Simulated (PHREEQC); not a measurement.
PHREEQC input (ion-association model, wateq4f.dat):

```
SOLUTION 1
  temp 20
  units mmol/kgw
  pH 7 charge
  Cl 18
  S(6) 0.312
  Zn 0.093
  Fe(3) 0.146
END
```

Output (species under 1e-12 mol/kgw left out):

```
Initial solution 1.

-----------------------------Solution composition------------------------------

	Elements           Molality       Moles

	Cl                1.800e-02   1.800e-02
	Fe(3)             1.460e-04   1.460e-04
	S(6)              3.120e-04   3.120e-04
	Zn                9.300e-05   9.300e-05

----------------------------Description of solution----------------------------

                                       pH  =   1.797      Charge balance
                                       pe  =   4.000
                        Activity of water  =   0.999
                 Ionic strength (mol/kgw)  =   1.892e-02
                       Mass of water (kg)  =   1.000e+00
                 Total alkalinity (eq/kg)  =  -1.829e-02
                       Temperature (°C)  =  20.00
                  Electrical balance (eq)  =  -1.982e-17
 Percent error, 100*(Cat-|An|)/(Cat+|An|)  =  -0.00
                               Iterations  =  14
                                  Total H  = 1.110305e+02
                                  Total O  = 5.550748e+01

----------------------------Distribution of species----------------------------

                                               Log       Log       Log    mole V
   Species          Molality    Activity  Molality  Activity     Gamma  cm³/mol

   H+              1.788e-02   1.595e-02    -1.748    -1.797    -0.049      0.00
   H2O             5.551e+01   9.994e-01     1.744    -0.000     0.000     18.05
Cl            1.800e-02
   Cl-             1.798e-02   1.566e-02    -1.745    -1.805    -0.060     (0)
   FeCl+2          1.968e-05   1.166e-05    -4.706    -4.933    -0.227     (0)
   ZnCl+           2.093e-06   1.828e-06    -5.679    -5.738    -0.059     (0)
   FeCl2+          1.097e-06   9.589e-07    -5.960    -6.018    -0.058     (0)
   ZnCl2           2.925e-08   2.937e-08    -7.534    -7.532     0.002     (0)
   FeCl3           1.495e-09   1.502e-09    -8.825    -8.823     0.002     (0)
   ZnCl3-          5.735e-10   5.007e-10    -9.241    -9.300    -0.059     (0)
   ZnCl4-2         6.369e-12   3.776e-12   -11.196   -11.423    -0.227     (0)
   ZnOHCl          1.755e-12   1.763e-12   -11.756   -11.754     0.002     (0)
Fe(3)         1.460e-04
   Fe+3            8.079e-05   2.897e-05    -4.093    -4.538    -0.445     (0)
   FeSO4+          2.773e-05   2.433e-05    -4.557    -4.614    -0.057     (0)
   FeCl+2          1.968e-05   1.166e-05    -4.706    -4.933    -0.227     (0)
   FeOH+2          1.465e-05   8.688e-06    -4.834    -5.061    -0.227     (0)
   FeHSO4+2        1.788e-06   1.045e-06    -5.748    -5.981    -0.233     (0)
   FeCl2+          1.097e-06   9.589e-07    -5.960    -6.018    -0.058     (0)
   Fe(OH)2+        1.690e-07   1.486e-07    -6.772    -6.828    -0.056     (0)
   Fe(SO4)2-       5.116e-08   4.473e-08    -7.291    -7.349    -0.058     (0)
   Fe2(OH)2+4      2.145e-08   2.506e-09    -7.668    -8.601    -0.932     (0)
   FeCl3           1.495e-09   1.502e-09    -8.825    -8.823     0.002     (0)
   Fe3(OH)4+5      3.563e-12   1.244e-13   -11.448   -12.905    -1.457     (0)
S(6)          3.120e-04
   SO4-2           1.448e-04   8.572e-05    -3.839    -4.067    -0.228     (0)
   HSO4-           1.365e-04   1.195e-04    -3.865    -3.923    -0.058     (0)
   FeSO4+          2.773e-05   2.433e-05    -4.557    -4.614    -0.057     (0)
   FeHSO4+2        1.788e-06   1.045e-06    -5.748    -5.981    -0.233     (0)
   ZnSO4           1.044e-06   1.048e-06    -5.981    -5.980     0.002     (0)
   Fe(SO4)2-       5.116e-08   4.473e-08    -7.291    -7.349    -0.058     (0)
   Zn(SO4)2-2      1.299e-09   7.596e-10    -8.886    -9.119    -0.233     (0)
Zn            9.300e-05
   Zn+2            8.983e-05   5.425e-05    -4.047    -4.266    -0.219     (0)
   ZnCl+           2.093e-06   1.828e-06    -5.679    -5.738    -0.059     (0)
   ZnSO4           1.044e-06   1.048e-06    -5.981    -5.980     0.002     (0)
   ZnCl2           2.925e-08   2.937e-08    -7.534    -7.532     0.002     (0)
   Zn(SO4)2-2      1.299e-09   7.596e-10    -8.886    -9.119    -0.233     (0)
   ZnCl3-          5.735e-10   5.007e-10    -9.241    -9.300    -0.059     (0)
   ZnCl4-2         6.369e-12   3.776e-12   -11.196   -11.423    -0.227     (0)
   ZnOH+           2.898e-12   2.534e-12   -11.538   -11.596    -0.058     (0)
   ZnOHCl          1.755e-12   1.763e-12   -11.756   -11.754     0.002     (0)

------------------------------Saturation indices-------------------------------

  Phase               SI** log IAP   log K(293 K,   1 atm)

  Bianchite        -6.57     -8.33   -1.76  ZnSO4:6H2O
  Fe(OH)2.7Cl.3     2.81     -0.23   -3.04  Fe(OH)2.7Cl0.3
  Fe(OH)3(a)       -4.04      0.85    4.89  Fe(OH)3
  Goethite          1.67      0.85   -0.82  FeOOH
  Goslarite        -6.33     -8.33   -2.00  ZnSO4:7H2O
  H2(g)           -11.59    -14.72   -3.13  H2
  H2O(g)           -1.64     -0.00    1.64  H2O
  Hematite          5.33      1.71   -3.62  Fe2O3
  JarositeH        -8.06    -12.76   -4.70  (H3O)Fe3(SO4)2(OH)6
  Maghemite        -4.68      1.71    6.39  Fe2O3
  O2(g)           -61.72    -64.58   -2.85  O2
  Zincite(c)      -12.08     -0.67   11.41  ZnO
  Zincosite       -11.58     -8.33    3.25  ZnSO4
  Zn(OH)2-a       -13.12     -0.67   12.45  Zn(OH)2
  Zn(OH)2-b       -12.42     -0.67   11.75  Zn(OH)2
  Zn(OH)2-c       -12.87     -0.67   12.20  Zn(OH)2
  Zn(OH)2-e       -12.17     -0.67   11.50  Zn(OH)2
  Zn(OH)2-g       -12.38     -0.67   11.71  Zn(OH)2
  Zn2(OH)2SO4     -16.50     -9.00    7.50  Zn2(OH)2SO4
  Zn2(OH)3Cl      -20.15     -4.95   15.20  Zn2(OH)3Cl
  Zn3O(SO4)2      -37.13    -17.34   19.80  ZnO:2ZnSO4
  Zn4(OH)6SO4     -38.75    -10.35   28.40  Zn4(OH)6SO4
  Zn5(OH)8Cl2     -49.06    -10.56   38.50  Zn5(OH)8Cl2
  ZnCl2           -15.12     -7.88    7.25  ZnCl2
  ZnMetal         -38.48    -12.27   26.22  Zn
  ZnO(a)          -11.98     -0.67   11.31  ZnO
  ZnSO4:H2O        -7.90     -8.33   -0.44  ZnSO4:H2O

**For a gas, SI = log10(fugacity). Fugacity = pressure * phi / 1 atm.
  For ideal gases, phi = 1.
```

Precipitation was switched off in this run. The solution is supersaturated, for example in Hematite (slow to form), Goethite (slow to form), so a real one may precipitate; this is no full list. Rows of some solids may be left out of the saturation table. The pe isn't typed and stays at its default of 4, so the indices of metals, sulfur and redox gases mean little.
